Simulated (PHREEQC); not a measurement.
Silver or lead bath: speciation

Dissolve 0.00053 mol/kgw Ag2SO4, 0.00011 mol/kgw HNO3 and 0.0014 mol/kgw Zn(NO3)2 at 90 °C. Closed to the air; pH follows from the charge balance.

The numbers come from PHREEQC with the ion-association model, wateq4f.dat.

Give the saturation index SI = log(IAP/K) of Zincite(c) (ZnO), Goslarite (ZnSO4:7H2O), before anything precipitates. Which could form?

Zincite(c) -3.20; Goslarite -5.05. All of them are undersaturated. (pH 4.05.)

At this temperature some constants are extrapolated from 25 °C, and those without enthalpy data are left unchanged.

A positive SI says that a solid can form, not how fast.
